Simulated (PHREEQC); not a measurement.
PHREEQC input (ion-association model, phreeqc.dat):

```
SOLUTION 1
  temp 75
  units mol/kgw
  pH 7 charge
  S(6) 0.16
  N(5) 0.024
  K 0.024
  B 0.082
END
```

Output (species under 1e-10 mol/kgw left out):

```
Initial solution 1.

-----------------------------Solution composition------------------------------

	Elements           Molality       Moles

	B                 8.200e-02   8.200e-02
	K                 2.400e-02   2.400e-02
	N(5)              2.400e-02   2.400e-02
	S(6)              1.600e-01   1.600e-01

----------------------------Description of solution----------------------------

                                       pH  =   0.877      Charge balance
                                       pe  =   4.000
    Specific Conductance (µS/cm,  75°C)  = 129723
                        Density (g/cm³)  =   0.98694
                               Volume (L)  =   1.03673
                        Activity of water  =   0.992
                 Ionic strength (mol/kgw)  =   2.022e-01
                       Mass of water (kg)  =   1.000e+00
                 Total alkalinity (eq/kg)  =  -3.200e-01
                       Temperature (°C)  =  75.00
                  Electrical balance (eq)  =   8.289e-13
 Percent error, 100*(Cat-|An|)/(Cat+|An|)  =   0.00
                               Iterations  =   9
                                  Total H  = 1.115784e+02
                                  Total O  = 5.646422e+01

----------------------------Distribution of species----------------------------

                                               Log       Log       Log    mole V
   Species          Molality    Activity  Molality  Activity     Gamma  cm³/mol

   H+              1.699e-01   1.327e-01    -0.770    -0.877    -0.107      0.00
   H2O             5.551e+01   9.922e-01     1.744    -0.003     0.000     18.48
B             8.200e-02
   H3BO3           8.200e-02   8.591e-02    -1.086    -1.066     0.020     41.59
   H2BO3-          1.126e-09   8.140e-10    -8.949    -9.089    -0.141     (0)
K             2.400e-02
   K+              2.323e-02   1.597e-02    -1.634    -1.797    -0.163     10.33
   KSO4-           7.727e-04   5.604e-04    -3.112    -3.252    -0.140     34.63
N(5)          2.400e-02
   NO3-            2.400e-02   1.606e-02    -1.620    -1.794    -0.174     32.54
S(6)          1.600e-01
   HSO4-           1.501e-01   1.085e-01    -0.824    -0.964    -0.141     41.94
   SO4-2           9.113e-03   2.366e-03    -2.040    -2.626    -0.586     17.88
   KSO4-           7.727e-04   5.604e-04    -3.112    -3.252    -0.140     34.63

------------------------------Saturation indices-------------------------------

  Phase               SI** log IAP   log K(348 K,   1 atm)

  H2(g)            -9.96    -13.09   -3.13  H2
  H2O(g)           -0.43     -0.00    0.42  H2O
  O2(g)           -49.29    -52.39   -3.10  O2

**For a gas, SI = log10(fugacity). Fugacity = pressure * phi / 1 atm.
  For ideal gases, phi = 1.
```

This is a speciation only: nothing precipitates in the calculation. Complexes and solids missing from the database can't appear. At this temperature some constants are extrapolated from 25 °C, and those without enthalpy data are left unchanged. Rows of some solids may be left out of the saturation table. The pe isn't typed and stays at its default of 4, so the indices of metals, sulfur and redox gases mean little. Solids whose constants lack an enthalpy keep their 25 °C log K in the table.
